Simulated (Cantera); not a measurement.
An adiabatic, constant-pressure homogeneous reactor starts with CH4 : H2 : O2 : N2 = 1 : 0.041 : 2.15 : 8.08 (molar parts), at 1625 K and 41000 Pa. Integrator tolerance rtol = 1e-08.

Detailed kinetics in Cantera: GRI-Mech 3.0 (53 species, 325 reactions).

Q: What does this change do: initial temperature 1625 to 1723 K?

A: 
```tsv
quantity	before	after
time of steepest temperature rise	0.705 ms	0.371 ms
temperature at 0.600 s	2696 K	2727 K
equilibrium temperature	2696 K	2727 K
x(CH4) at 0.600 s	<1e-12 (gas-phase equilibrium <1e-12)	<1e-12 (gas-phase equilibrium <1e-12)
x(H2) at 0.600 s	0.0185 (gas-phase equilibrium 0.0185)	0.0201 (gas-phase equilibrium 0.0201)
x(O2) at 0.600 s	0.0277 (gas-phase equilibrium 0.0277)	0.0286 (gas-phase equilibrium 0.0286)
x(CH2O) at 0.600 s	1.23e-10 (gas-phase equilibrium 1.23e-10)	1.41e-10 (gas-phase equilibrium 1.41e-10)
x(H2O2) at 0.600 s	1.52e-7 (gas-phase equilibrium 1.52e-7)	1.58e-7 (gas-phase equilibrium 1.58e-7)
```
